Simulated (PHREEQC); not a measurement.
PHREEQC input (ion-association model, wateq4f.dat):

```
SOLUTION 1
  temp 64
  units mol/kgw
  pH 7 charge
  S(6) 0.23
  Mn(2) 0.23
  Cl 1.5
  Na 1.5
END
```

Output (species under 1e-08 mol/kgw left out):

```
Initial solution 1.

-----------------------------Solution composition------------------------------

	Elements           Molality       Moles

	Cl                1.500e+00   1.500e+00
	Mn(2)             2.300e-01   2.300e-01
	Na                1.500e+00   1.500e+00
	S(6)              2.300e-01   2.300e-01

----------------------------Description of solution----------------------------

                                       pH  =   5.860      Charge balance
                                       pe  =   4.000
                        Activity of water  =   0.946
                 Ionic strength (mol/kgw)  =   1.870e+00
                       Mass of water (kg)  =   1.000e+00
                 Total alkalinity (eq/kg)  =  -4.876e-16
                       Temperature (°C)  =  64.00
                  Electrical balance (eq)  =  -1.434e-13
 Percent error, 100*(Cat-|An|)/(Cat+|An|)  =  -0.00
                               Iterations  =   8
                                  Total H  = 1.110124e+02
                                  Total O  = 5.642622e+01

----------------------------Distribution of species----------------------------

                                               Log       Log       Log    mole V
   Species          Molality    Activity  Molality  Activity     Gamma  cm³/mol

   H+              1.938e-06   1.381e-06    -5.713    -5.860    -0.147      0.00
   OH-             1.523e-07   7.828e-08    -6.817    -7.106    -0.289     (0)
   H2O             5.551e+01   9.455e-01     1.744    -0.024     0.000     18.36
Cl            1.500e+00
   Cl-             1.381e+00   7.570e-01     0.140    -0.121    -0.261     (0)
   MnCl+           8.148e-02   4.812e-02    -1.089    -1.318    -0.229     (0)
   MnCl2           1.034e-02   1.590e-02    -1.986    -1.799     0.187     (0)
   MnCl3-          5.614e-03   3.315e-03    -2.251    -2.479    -0.229     (0)
Mn(2)         2.300e-01
   Mn+2            9.917e-02   1.560e-02    -1.004    -1.807    -0.803     (0)
   MnCl+           8.148e-02   4.812e-02    -1.089    -1.318    -0.229     (0)
   MnSO4           3.338e-02   5.134e-02    -1.476    -1.290     0.187     (0)
   MnCl2           1.034e-02   1.590e-02    -1.986    -1.799     0.187     (0)
   MnCl3-          5.614e-03   3.315e-03    -2.251    -2.479    -0.229     (0)
   MnOH+           7.731e-06   4.566e-06    -5.112    -5.341    -0.229     (0)
Na            1.500e+00
   Na+             1.397e+00   1.046e+00     0.145     0.020    -0.126     (0)
   NaSO4-          1.030e-01   6.254e-02    -0.987    -1.204    -0.217     (0)
S(6)          2.300e-01
   NaSO4-          1.030e-01   6.254e-02    -0.987    -1.204    -0.217     (0)
   SO4-2           9.361e-02   9.584e-03    -1.029    -2.018    -0.990     (0)
   MnSO4           3.338e-02   5.134e-02    -1.476    -1.290     0.187     (0)
   HSO4-           5.946e-06   3.376e-06    -5.226    -5.472    -0.246     (0)

------------------------------Saturation indices-------------------------------

  Phase               SI** log IAP   log K(337 K,   1 atm)

  Birnessite      -14.02     29.58   43.60  MnO2
  H2(g)           -19.72    -23.02   -3.30  H2
  H2O(g)           -0.64     -0.02    0.62  H2O
  Halite           -1.76     -0.10    1.66  NaCl
  Hausmannite      -3.14     49.36   52.50  Mn3O4
  Manganite        -5.62     19.72   25.34  MnOOH
  Mirabilite       -2.72     -2.22    0.50  Na2SO4:10H2O
  MnCl2:4H2O       -6.33     -2.15    4.18  MnCl2:4H2O
  MnSO4            -5.18     -3.83    1.36  MnSO4
  Nsutite         -12.98     29.58   42.56  MnO2
  O2(g)           -32.19    -35.26   -3.08  O2
  Pyrochroite      -5.34      9.86   15.20  Mn(OH)2
  Pyrolusite       -6.28     29.58   35.86  MnO2
  Thenardite       -1.75     -1.98   -0.23  Na2SO4

**For a gas, SI = log10(fugacity). Fugacity = pressure * phi / 1 atm.
  For ideal gases, phi = 1.
```

Precipitation was switched off in this run. The ionic strength is past about 0.7 mol/kgw, beyond the range of this activity model, so the values are rough. At this temperature some constants are extrapolated from 25 °C, and those without enthalpy data are left unchanged. Rows of some solids may be left out of the saturation table. The pe isn't typed and stays at its default of 4, so the indices of metals, sulfur and redox gases mean little. Solids whose constants lack an enthalpy keep their 25 °C log K in the table.
